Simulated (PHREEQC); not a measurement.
Part of a PHREEQC output (ion-association model, wateq4f.dat) (species under 1e-09 mol/kgw left out):

```
Initial solution 1.

-----------------------------Solution composition------------------------------

	Elements           Molality       Moles

	Ni                5.000e-05   5.000e-05
	S(6)              2.205e-02   2.205e-02

----------------------------Description of solution----------------------------

                                       pH  =   1.577      Charge balance
                                       pe  =   4.000
                        Activity of water  =   0.999
                 Ionic strength (mol/kgw)  =   3.955e-02
                       Mass of water (kg)  =   1.000e+00
                 Total alkalinity (eq/kg)  =  -4.400e-02
                       Temperature (°C)  =  25.00
                  Electrical balance (eq)  =   1.048e-12
 Percent error, 100*(Cat-|An|)/(Cat+|An|)  =   0.00
                               Iterations  =   9
                                  Total H  = 1.110564e+02
                                  Total O  = 5.559442e+01

----------------------------Distribution of species----------------------------

                                               Log       Log       Log    mole V
   Species          Molality    Activity  Molality  Activity     Gamma  cm³/mol

   H+              3.071e-02   2.651e-02    -1.513    -1.577    -0.064      0.00
   H2O             5.551e+01   9.991e-01     1.744    -0.000     0.000     18.07
Ni            5.000e-05
   Ni+2            3.562e-05   1.728e-05    -4.448    -4.763    -0.314     (0)
   NiSO4           1.438e-05   1.451e-05    -4.842    -4.838     0.004     (0)
   Ni(SO4)2-2      6.918e-09   3.355e-09    -8.160    -8.474    -0.314     (0)
S(6)          2.205e-02
   HSO4-           1.329e-02   1.110e-02    -1.876    -1.955    -0.078     (0)
   SO4-2           8.741e-03   4.307e-03    -2.058    -2.366    -0.307     (0)
   NiSO4           1.438e-05   1.451e-05    -4.842    -4.838     0.004     (0)
   Ni(SO4)2-2      6.918e-09   3.355e-09    -8.160    -8.474    -0.314     (0)

------------------------------Saturation indices-------------------------------

  Phase               SI** log IAP   log K(298 K,   1 atm)

  Bunsenite       -14.06     -1.61   12.45  NiO
  H2(g)           -11.15    -14.30   -3.15  H2
  H2O(g)           -1.51     -0.00    1.51  H2O
  Morenosite       -4.77     -7.13   -2.36  NiSO4:7H2O
  Ni(OH)2         -12.41     -1.61   10.80  Ni(OH)2
  Ni4(OH)6SO4     -43.96    -11.96   32.00  Ni4(OH)6SO4
  O2(g)           -60.88    -63.77   -2.89  O2
  Retgersite       -5.09     -7.13   -2.04  NiSO4:6H2O

**For a gas, SI = log10(fugacity). Fugacity = pressure * phi / 1 atm.
  For ideal gases, phi = 1.
```

### Question
What share of the Ni does its main species hold, and what mean charge does dissolved Ni carry?

### Answer
Ni+2 holds 71 % of the Ni; over all its species the charge per Ni is 1.42.

Precipitation was switched off in this run. Rows of some solids may be left out of the saturation table. The pe isn't typed and stays at its default of 4, so the indices of metals, sulfur and redox gases mean little.
